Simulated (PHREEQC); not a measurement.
PHREEQC input (ion-association model, wateq4f.dat):

```
SOLUTION 1
  temp 20
  units mol/kgw
  pH 7 charge
  Na 0.0017
  B 0.072
  Cl 0.075
END
```

Output (species under 1e-10 mol/kgw left out):

```
Initial solution 1.

-----------------------------Solution composition------------------------------

	Elements           Molality       Moles

	B                 7.200e-02   7.200e-02
	Cl                7.500e-02   7.500e-02
	Na                1.700e-03   1.700e-03

----------------------------Description of solution----------------------------

                                       pH  =   1.212      Charge balance
                                       pe  =   4.000
                        Activity of water  =   0.996
                 Ionic strength (mol/kgw)  =   7.500e-02
                       Mass of water (kg)  =   1.000e+00
                 Total alkalinity (eq/kg)  =  -7.330e-02
                       Temperature (°C)  =  20.00
                  Electrical balance (eq)  =   1.493e-11
 Percent error, 100*(Cat-|An|)/(Cat+|An|)  =   0.00
                               Iterations  =   7
                                  Total H  = 1.113017e+02
                                  Total O  = 5.572222e+01

----------------------------Distribution of species----------------------------

                                               Log       Log       Log    mole V
   Species          Molality    Activity  Molality  Activity     Gamma  cm³/mol

   H+              7.330e-02   6.144e-02    -1.135    -1.212    -0.077      0.00
   H2O             5.551e+01   9.962e-01     1.744    -0.002     0.000     18.05
B             7.200e-02
   H3BO3           7.200e-02   7.325e-02    -1.143    -1.135     0.008     (0)
   H2BO3-          8.113e-10   6.252e-10    -9.091    -9.204    -0.113     (0)
Cl            7.500e-02
   Cl-             7.500e-02   5.899e-02    -1.125    -1.229    -0.104     (0)
Na            1.700e-03
   Na+             1.700e-03   1.362e-03    -2.770    -2.866    -0.096     (0)

------------------------------Saturation indices-------------------------------

  Phase               SI** log IAP   log K(293 K,   1 atm)

  H2(g)           -10.42    -13.55   -3.13  H2
  H2O(g)           -1.64     -0.00    1.64  H2O
  Halite           -5.67     -4.10    1.57  NaCl
  O2(g)           -64.07    -66.92   -2.85  O2

**For a gas, SI = log10(fugacity). Fugacity = pressure * phi / 1 atm.
  For ideal gases, phi = 1.
```

No solid was allowed to form. Rows of some solids may be left out of the saturation table. The pe isn't typed and stays at its default of 4, so the indices of metals, sulfur and redox gases mean little.
